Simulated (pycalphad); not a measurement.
CALPHAD calculation (pycalphad, COST 507 light-alloy database (1999)), 1 atm. The data set is of 1999 and partly superseded. The system is extrapolated from its subsystems; higher-order compounds may be missing. Amounts are mole fractions of atoms. Diffusion is slow at the low end, where real alloys seldom reach equilibrium.

Problem. Give the equilibrium state of Ti-0.51Si-3.497Mn (wt.%) at 1000 K.

Solution. HCP_A3, fraction 0.590, with 0.26 Si, 0.45 Mn wt.%; BCC_A2, fraction 0.398, with 0.47 Si, 8.1 Mn wt.%; SITI3, fraction 0.011, with 16.4 Si, no Mn wt.%.

Problem. Give the equilibrium state of Ti-0.51Si-3.497Mn (wt.%) at 800 K.

Solution. 
```
T = 800.00 K, P = 101325 Pa, N = 1 mol of atoms
G = -34555 J/mol, H = 12325 J/mol, S = 58.60 J/(mol K)  (SER reference)
chemical potentials (J/mol): Ti -32435, Si -218777, Mn -48762
phase             fraction      x(Ti)      x(Si)      x(Mn)
HCP_A3              0.9242     0.9929     0.0038     0.0033
ALPHA_TIMN          0.0549     0.5000       none     0.5000
SITI3               0.0209     0.7500     0.2500       none
```

Database names, with the compositions (at.%) that they take in these runs: SITI3: Ti 75 Si 25; ALPHA_TIMN: Ti 50 Mn 50. BCC_A2 is bcc; HCP_A3 is hcp. An entry "none" or "no" means that the model of the phase leaves that element out.
